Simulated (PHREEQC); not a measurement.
Synthetic water in mmol/kgw, 25 °C, pH 6.63:

```json
[
 {"constituent": "Na", "mmol/kgw": "91.3"},
 {"constituent": "K", "mmol/kgw": "0.000455"},
 {"constituent": "Ca", "mmol/kgw": "18"},
 {"constituent": "Mg", "mmol/kgw": "2.08"},
 {"constituent": "Cl", "mmol/kgw": "128"},
 {"constituent": "S(6)", "mmol/kgw": "1.21"},
 {"constituent": "Alkalinity (meq/kgw)", "mmol/kgw": "0.0276"},
 {"constituent": "Ba", "mmol/kgw": "0.02"},
 {"constituent": "Sr", "mmol/kgw": "0.0614"}
]
```

Cl is adjusted to close the charge balance.
Valence states are taken as typed.

Equilibrium calculation in PHREEQC: Pitzer model, pitzer.dat.

| quantity | before | after |
|---|---|---|
| CO2 (mol/kgw) | 1.17e-5 | 2.12e-5 |
| CO3-2 (mol/kgw) | 1.92e-8 | 5.60e-8 |
| HSO4- (mol/kgw) | 7.36e-9 | 1.04e-8 |
| MgOH+ (mol/kgw) | 5.26e-9 | 8.53e-9 |
| MgCO3 (mol/kgw) | 2.76e-9 | 8.71e-9 |
| SI of Barite (BaSO4) | +1.04 | +1.36 |
| SI of Gypsum (CaSO4:2H2O) | -1.23 | -0.88 |

Task: Which change was made?
A) pH from 6.63 to 7.13 at the same alkalinity
B) temperature from 25 to 15 °C at the same typed pH
C) all concentrations times 2 at the same typed pH

Result: C, all concentrations times 2 at the same typed pH

No solid was allowed to form. Some of these states are supersaturated (in Barite, for instance).
